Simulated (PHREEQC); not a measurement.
0.016 g of hydrous ferric oxide (600 m²/g; 0.2 weak and 0.005 strong sites per Fe, Dzombak-Morel constants, diffuse double layer) in 1 kg of water with 0.1 mol/kgw of an inert sodium salt and 0.0015 mmol/kgw ZnSO4 and 0.004 mmol/kgw Ag2SO4, at 25 °C; the pH is set by adding NaOH or the inert anion's acid. O2 is buffered at 0.21 atm. CO2 from the air is kept out. Precipitation was switched off in this run.

Base run: PHREEQC, ion-association model, wateq4f.dat. Each further column changes one thing. The table gives Zn sorbed (%).

```tsv
pH	base	no electrostatic term (-no_edl)	background salt from 0.1 to 0.01 mol/kgw	oxide from 0.016 to 0.08 g/kgw	4.3e-06 mol/kgw CdCl2 added
4	0.0	0.0	0.0	0.0	0.0
5	0.1	0.2	0.2	0.6	0.1
6	5.2	12.6	6.0	21.7	4.9
6.5	20.5	39.7	22.0	60.6	16.6
7.5	72.3	86.3	76.8	97.3	59.0
8.5	98.1	96.5	98.7	99.8	95.9
9.5	98.5	69.8	99.0	99.8	96.9
10	97.4	22.0	98.6	99.7	94.6
11	84.1	0.2	95.3	98.3	68.5
12	8.2	0.0	40.1	51.0	2.9
```
